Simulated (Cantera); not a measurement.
Input: 1 mol HMDSO, a varied amount of N2O, 2.5 mol H2, equilibrated at 0.0435 Torr.

Cantera equilibrium calculation (NASA polynomials, part measured and part estimated; ideal gas, pure solids and liquids). Candidate condensed phases: C, C6H6, C7H8, C8H18, H2O, Si, SiC, SiO2, Si2N2O, Si3N4; 151 gas species. The feed counts by its element totals alone. Mutual solubility and eutectic melting of coexisting phases are not modelled. The tables hold silica as quartz up to 1696 K and as liquid above; real silica turns to tridymite and cristobalite and melts near 1996 K. The numbers say what is thermodynamically allowed, not how fast it happens.

What condenses at these points (T in K, n(N2O) in mol): (925, 2.9); (1450, 22); (1375, 5.7); (850, 22); (1150, 22); (850, 5.7); (1825, 11); (1075, 16)?


```tsv
T (K)	n(N2O) in mol	condensed phases	Si condensed (%)
925	2.9	C + SiO2 + Si2N2O	100.0
1450	22	SiO2	100.0
1375	5.7	SiC + Si2N2O	92.6
850	22	SiO2	100.0
1150	22	SiO2	100.0
850	5.7	C + SiO2	100.0
1825	11	gas only	0.0
1075	16	SiO2	100.0
```
